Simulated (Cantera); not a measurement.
Charge: 1 mol SiC, 0.72 mol N2O, 9.6 mol H2, at 82.0 mbar.

Method: chemical equilibrium by Gibbs-energy minimisation in Cantera with the NASA 1993 tables (ideal gas, pure condensed phases). Candidate condensed phases: C, C6H6, C7H8, C8H18, H2O, Si, SiC, SiO2, Si2N2O, Si3N4; 151 gas species. Mutual solubility and eutectic melting of coexisting phases are not modelled. Kinetics and transport are ignored.

Over these rows the condensed part is SiC(s) + Si2N2O(s). Partial pressures as log10 of bar:

```
T (K)  1000/T (1/K)  log p SiO  log p H2  log p N2  log p CO
-----  ------------  ---------  --------  --------  --------
1550         0.6452      -5.00     -1.13     -2.43     -2.43
1600         0.6250      -4.45     -1.13     -2.43     -2.43
1650         0.6061      -3.94     -1.13     -2.42     -2.43
1700         0.5882      -3.47     -1.13     -2.41     -2.45
1750         0.5714          ?     -1.13     -2.37     -2.47
1800         0.5556      -2.68     -1.14     -2.30     -2.54
```

Q: Fit log p(SiO) = a + b·(1000/T) to the five rows, give the apparent enthalpy, and predict the row at 1750 K.

A: Means: 1000/T = 0.6040, log p = -3.908. Sxy = -0.122795, Sxx = 0.0047350, so b = -25.93 and a = -3.908 − (-25.93)×0.6040 = 11.75.
Apparent enthalpy: −19.145 × (-25.93) = 496 kJ/mol. With the condensed phases at unit activity, 2/3 Si2N2O(s) + 1/3 CO(g) = SiO(g) + 1/3 SiC(s) + 2/3 N2(g) links this pressure to the main gases: over the six rows their terms move log p by -0.12 in all, so the slope isn't that reaction's ΔH° alone. The five rows lie within 0.03 of the line.
Prediction at 1750 K: 11.75 + (-25.93)×0.5714 = -3.07. The computed value is -3.04, 0.03 from the line.
